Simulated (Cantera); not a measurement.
What does this Cantera script print?

```python
import numpy as np
import cantera as ct

gas = ct.Solution("gri30.yaml")
gas.TPX = 1450, 250000, {'C2H6': 0.0035, 'O2': 0.018, 'N2': 1}
reactor = ct.IdealGasConstPressureReactor(gas, energy="off", clone=False)
net = ct.ReactorNet([reactor])
net.rtol, net.atol = 1e-08, 1e-18
show = ['C2H6', 'O2', 'HCO', 'H2O', 'CH2CO', 'O', 'NO']
times = np.geomspace(7e-05, 200, 9)

steps = ct.SolutionArray(gas, extra=["t"])
rows = []
print(f"{'t/s':>10s}{'T/K':>9s}{'P/Pa':>11s}" + "".join(f"{s:>11s}" for s in show))
for t in times:
    while net.time < t:
        t_next = net.step()
        steps.append(gas.state, t=t_next)
    rows.append([np.interp(t, steps.t, y) for y in (steps.T, steps.P, *steps(*show).X.T)])
    print(f"{t:10.3e}{rows[-1][0]:9.1f}{rows[-1][1]:11.4g}" + "".join(f"{x:11.3e}" for x in rows[-1][2:]))
rate = np.gradient(steps.T, steps.t)
print("integrator steps:", len(steps.t))
if steps.T.max() > steps.T[0] + 200:
    print(f"time of steepest temperature rise: {steps.t[rate.argmax()]:.4e} s")
gas.TPX = 1450, 250000, {'C2H6': 0.0035, 'O2': 0.018, 'N2': 1}
gas.equilibrate("TP")
print(f"equilibrium (TP): T = {gas.T:.1f} K  " + "  ".join(f"{s} {gas[s].X[0]:.3e}" for s in show))
```

It prints:

```
       t/s      T/K       P/Pa       C2H6         O2        HCO        H2O      CH2CO          O         NO
 7.000e-05   1450.0    2.5e+05  2.195e-03  1.719e-02  3.803e-07  5.182e-04  2.387e-05  7.844e-06  1.320e-09
 4.488e-04   1450.0    2.5e+05  2.214e-25  7.106e-03  4.628e-09  9.525e-03  9.248e-17  4.603e-04  2.594e-06
 2.878e-03   1450.0    2.5e+05  3.504e-23  5.733e-03  1.339e-11  1.017e-02  6.179e-21  3.404e-05  3.280e-06
 1.845e-02   1450.0    2.5e+05  4.701e-33  5.616e-03  4.482e-15  1.025e-02 -6.885e-25  1.583e-06  3.341e-06
 1.183e-01   1450.0    2.5e+05  1.283e-29  5.616e-03  3.932e-18  1.026e-02 -9.286e-24  1.475e-07  3.362e-06
 7.587e-01   1450.0    2.5e+05  1.653e-34  5.616e-03  1.122e-18  1.026e-02  2.042e-30  9.580e-08  3.366e-06
 4.865e+00   1450.0    2.5e+05  1.158e-41  5.616e-03  1.122e-18  1.026e-02  2.862e-31  9.579e-08  3.376e-06
 3.119e+01   1450.0    2.5e+05  6.810e-51  5.616e-03  1.122e-18  1.026e-02  2.683e-33  9.579e-08  3.442e-06
 2.000e+02   1450.0    2.5e+05 -7.861e-51  5.616e-03  1.122e-18  1.026e-02  6.352e-36  9.579e-08  3.866e-06
integrator steps: 2121
equilibrium (TP): T = 1450.0 K  C2H6 4.611e-57  O2 5.532e-03  HCO 1.135e-18  H2O 1.026e-02  CH2CO 7.328e-36  O 9.507e-08  NO 1.726e-04
```

Detailed kinetics in Cantera: GRI-Mech 3.0 (53 species, 325 reactions).
